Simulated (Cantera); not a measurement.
An adiabatic, constant-volume homogeneous reactor starts with C2H4 : O2 : N2 = 1 : 3.66 : 13.8 (molar parts), equivalence ratio 0.82, at 1548 K and 500000 Pa. Integrator tolerance rtol = 1e-08.

Cantera simulation using GRI-Mech 3.0 (53 species, 325 reactions); the numbers are that mechanism's predictions, not measurements. GRI-Mech 3.0 was tuned for natural gas; its chemistry of ethylene as a main component is partial and can be far from experiment. Above 3000 K some thermodynamic fits are extrapolated.

| quantity | before | after |
|---|---|---|
| time of steepest temperature rise | 7.02 µs | 3.38 µs |
| temperature at 6.00 s | 3067 K | 3165 K |
| equilibrium temperature | 3067 K | 3165 K |
| x(C2H4) at 6.00 s | <1e-12 (gas-phase equilibrium <1e-12) | <1e-12 (gas-phase equilibrium <1e-12) |
| x(O2) at 6.00 s | 0.0398 (gas-phase equilibrium 0.0398) | 0.0370 (gas-phase equilibrium 0.0370) |
| x(CH3) at 6.00 s | <1e-12 (gas-phase equilibrium <1e-12) | <1e-12 (gas-phase equilibrium <1e-12) |
| x(NO2) at 6.00 s | 1.65e-5 (gas-phase equilibrium 1.65e-5) | 2.92e-5 (gas-phase equilibrium 2.92e-5) |
| x(C2H) at 6.00 s | <1e-12 (gas-phase equilibrium <1e-12) | <1e-12 (gas-phase equilibrium <1e-12) |

### Question
Which change was made?
A. initial temperature 1548 to 1275 K
B. constant pressure in place of constant volume
C. pressure from 500000 Pa to 1600000 Pa
D. initial temperature 1548 to 1025 K

### Answer
C, pressure from 500000 Pa to 1600000 Pa
